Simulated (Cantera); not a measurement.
Input (Python, Cantera) and output of one run.

```python
import numpy as np
import cantera as ct

gas_names = """
    O2 S2
""".split()
cond_names = """
    Fe(c) FeO(s) FeS(L) Fe2O3(s) Fe3O4(s)
""".split()


def load(file, names, dense=False):
    # The tables refer to 1 bar. Condensed volumes are neglected.
    table = {s.name: s for s in ct.Species.list_from_file(file)}
    out = []
    for n in names:
        d = dict(table[n].input_data)
        d["thermo"] = dict(d["thermo"], **{"reference-pressure": 1e5})
        if dense:
            d["equation-of-state"] = {"model": "constant-volume", "density": "1e6 g/cm^3"}
        out.append(ct.Species.from_dict(d))
    return out


species = {s.name: s for s in load("nasa_gas.yaml", gas_names) + load("nasa_condensed.yaml", cond_names)}
T = 1600
g = {n: (s.thermo.h(T) - T * s.thermo.s(T)) / (ct.gas_constant * T * np.log(10)) for n, s in species.items()}
valid = cond_names  # the entries whose range holds T


def stable(la, lb):
    # potentials (over RT ln 10) of the two non-metals from log10 p(O2) and log10 p(S2) in bar
    mu = {}
    mu["O"] = (g["O2"] + la) / 2
    mu["S"] = (g["S2"] + lb) / 2
    cost = {}
    for n in valid:
        c = species[n].composition
        cost[n] = (g[n] - sum(c.get(e, 0) * m for e, m in mu.items())) / c["Fe"]
    return min(cost, key=cost.get)


results = []
for lb in [0, -0.9, -1.8, -2.7, -3.6, -4.4, -5.3, -6.2, -7.1, -8]:
    row = [stable(la, lb) for la in [-20, -18.4, -16.8, -15.2, -13.5, -11.9, -10.3, -8.7, -7.1, -5.5, -3.8, -2.2, -0.6, 1]]
    results.append(row)
    print(f"{lb:6.1f}  " + " ".join(f"{valid.index(n):x}" for n in row))
print("key: " + ", ".join(f"{i:x} {n}" for i, n in enumerate(valid)))
```

Output:

```
   0.0  2 2 2 2 2 2 2 2 2 4 4 4 3 3
  -0.9  2 2 2 2 2 2 2 2 1 4 4 4 3 3
  -1.8  2 2 2 2 2 2 2 2 1 4 4 4 3 3
  -2.7  2 2 2 2 2 2 2 1 1 4 4 4 3 3
  -3.6  2 2 2 2 2 2 1 1 1 4 4 4 3 3
  -4.4  0 0 0 0 0 0 1 1 1 4 4 4 3 3
  -5.3  0 0 0 0 0 0 1 1 1 4 4 4 3 3
  -6.2  0 0 0 0 0 0 1 1 1 4 4 4 3 3
  -7.1  0 0 0 0 0 0 1 1 1 4 4 4 3 3
  -8.0  0 0 0 0 0 0 1 1 1 4 4 4 3 3
key: 0 Fe(c), 1 FeO(s), 2 FeS(L), 3 Fe2O3(s), 4 Fe3O4(s)
```

Standard-state values (1 bar) from the NASA 1993 polynomials, evaluated with Cantera. FeO, FeS: taken at fixed stoichiometry. Part of the grid cannot be reached: there another gas would pass 10 bar, or a non-metal would condense.
